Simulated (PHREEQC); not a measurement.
PHREEQC input (ion-association model, wateq4f.dat):

```
SOLUTION 1
  temp 25
  units mol/kgw
  pH 7 charge
  N(5) 0.252
  Al 0.084
  K 0.0021
END
```

Output (species under 1e-12 mol/kgw left out):

```
Initial solution 1.

-----------------------------Solution composition------------------------------

	Elements           Molality       Moles

	Al                8.400e-02   8.400e-02
	K                 2.100e-03   2.100e-03
	N(5)              2.520e-01   2.520e-01

----------------------------Description of solution----------------------------

                                       pH  =   3.847      Charge balance
                                       pe  =   4.000
                        Activity of water  =   0.994
                 Ionic strength (mol/kgw)  =   4.995e-01
                       Mass of water (kg)  =   1.000e+00
                 Total alkalinity (eq/kg)  =   2.100e-03
                       Temperature (°C)  =  25.00
                  Electrical balance (eq)  =  -4.314e-14
 Percent error, 100*(Cat-|An|)/(Cat+|An|)  =  -0.00
                               Iterations  =  12
                                  Total H  = 1.110149e+02
                                  Total O  = 5.626450e+01

----------------------------Distribution of species----------------------------

                                               Log       Log       Log    mole V
   Species          Molality    Activity  Molality  Activity     Gamma  cm³/mol

   H+              1.861e-04   1.423e-04    -3.730    -3.847    -0.117      0.00
   OH-             1.106e-10   6.995e-11    -9.956   -10.155    -0.199     (0)
   H2O             5.551e+01   9.942e-01     1.744    -0.003     0.000     18.07
Al            8.400e-02
   Al+3            8.175e-02   7.285e-03    -1.087    -2.138    -1.050     (0)
   AlOH+2          2.206e-03   5.056e-04    -2.656    -3.296    -0.640     (0)
   Al(OH)2+        4.002e-05   2.769e-05    -4.398    -4.558    -0.160     (0)
   Al(OH)3         2.541e-08   2.851e-08    -7.595    -7.545     0.050     (0)
   Al(OH)4-        5.634e-10   3.754e-10    -9.249    -9.425    -0.176     (0)
K             2.100e-03
   K+              2.100e-03   1.352e-03    -2.678    -2.869    -0.191     (0)
N(5)          2.520e-01
   NO3-            2.520e-01   1.545e-01    -0.599    -0.811    -0.212     (0)

------------------------------Saturation indices-------------------------------

  Phase               SI** log IAP   log K(298 K,   1 atm)

  Al(OH)3(a)       -1.40      9.40   10.80  Al(OH)3
  Boehmite          0.81      9.40    8.58  AlOOH
  Diaspore          2.52      9.40    6.88  AlOOH
  Gibbsite          1.29      9.40    8.11  Al(OH)3
  H2(g)           -15.69    -18.84   -3.15  H2
  H2O(g)           -1.51     -0.00    1.51  H2O
  O2(g)           -51.81    -54.70   -2.89  O2

**For a gas, SI = log10(fugacity). Fugacity = pressure * phi / 1 atm.
  For ideal gases, phi = 1.
```

No solid was allowed to form. The solution is supersaturated, for example in Boehmite (slow to form), Gibbsite (slow to form), so a real one may precipitate; this is no full list. Rows of some solids may be left out of the saturation table. The pe isn't typed and stays at its default of 4, so the indices of metals, sulfur and redox gases mean little.
